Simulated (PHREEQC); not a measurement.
Part of a PHREEQC output (ion-association model, phreeqc.dat) (species under 1e-09 mol/kgw left out):

```
Initial solution 1.

-----------------------------Solution composition------------------------------

	Elements           Molality       Moles

	Cu(2)             1.600e-01   1.600e-01
	F                 1.000e-04   1.000e-04
	Na                1.000e-04   1.000e-04
	S(6)              1.600e-01   1.600e-01

----------------------------Description of solution----------------------------

                                       pH  =   4.460      Charge balance
                                       pe  =   4.000
    Specific Conductance (µS/cm,  25°C)  = 12019
                        Density (g/cm³)  =   1.02214
                               Volume (L)  =   1.00333
                        Activity of water  =   0.996
                 Ionic strength (mol/kgw)  =   3.122e-01
                       Mass of water (kg)  =   1.000e+00
                 Total alkalinity (eq/kg)  =   1.302e-15
                       Temperature (°C)  =  25.00
                  Electrical balance (eq)  =  -9.714e-16
 Percent error, 100*(Cat-|An|)/(Cat+|An|)  =  -0.00
                               Iterations  =  22
                                  Total H  = 1.110127e+02
                                  Total O  = 5.614635e+01

----------------------------Distribution of species----------------------------

                                               Log       Log       Log    mole V
   Species          Molality    Activity  Molality  Activity     Gamma  cm³/mol

   H+              4.438e-05   3.465e-05    -4.353    -4.460    -0.107      0.00
   H2O             5.551e+01   9.959e-01     1.744    -0.002     0.000     18.07
Cu(2)         1.600e-01
   CuSO4           8.190e-02   8.800e-02    -1.087    -1.055     0.031     13.09
   Cu+2            7.794e-02   2.235e-02    -1.108    -1.651    -0.542    -25.61
   Cu2(OH)2+2      6.263e-05   1.806e-05    -4.203    -4.743    -0.540     (0)
   CuF+            2.650e-05   1.942e-05    -4.577    -4.712    -0.135     (0)
   CuOH+           9.378e-06   6.424e-06    -5.028    -5.192    -0.164     (0)
   Cu(OH)2         3.590e-07   3.857e-07    -6.445    -6.414     0.031     (0)
F             1.000e-04
   F-              7.119e-05   4.774e-05    -4.148    -4.321    -0.174     -0.82
   CuF+            2.650e-05   1.942e-05    -4.577    -4.712    -0.135     (0)
   HF              2.309e-06   2.481e-06    -5.637    -5.605     0.031     12.50
   NaF             1.697e-09   1.824e-09    -8.770    -8.739     0.031      7.26
Na            1.000e-04
   Na+             9.108e-05   6.638e-05    -4.041    -4.178    -0.137     -0.80
   NaSO4-          8.921e-06   6.416e-06    -5.050    -5.193    -0.143     18.63
   NaF             1.697e-09   1.824e-09    -8.770    -8.739     0.031      7.26
S(6)          1.600e-01
   CuSO4           8.190e-02   8.800e-02    -1.087    -1.055     0.031     13.09
   SO4-2           7.800e-02   1.929e-02    -1.108    -1.715    -0.607     16.50
   HSO4-           8.867e-05   6.497e-05    -4.052    -4.187    -0.135     40.75
   NaSO4-          8.921e-06   6.416e-06    -5.050    -5.193    -0.143     18.63

------------------------------Saturation indices-------------------------------

  Phase               SI** log IAP   log K(298 K,   1 atm)

  H2(g)           -16.97    -20.07   -3.10  H2
  H2O(g)           -1.50     -0.00    1.50  H2O
  O2(g)           -49.35    -52.24   -2.89  O2

**For a gas, SI = log10(fugacity). Fugacity = pressure * phi / 1 atm.
  For ideal gases, phi = 1.
```

Question: What share of the F does its main species hold, and what mean charge does dissolved F carry?

Answer: F- holds 71 % of the F; over all its species the charge per F is -0.45.

No solid was allowed to form. Species that the database lacks are ignored. Rows of some solids may be left out of the saturation table. The pe isn't typed and stays at its default of 4, so the indices of metals, sulfur and redox gases mean little.
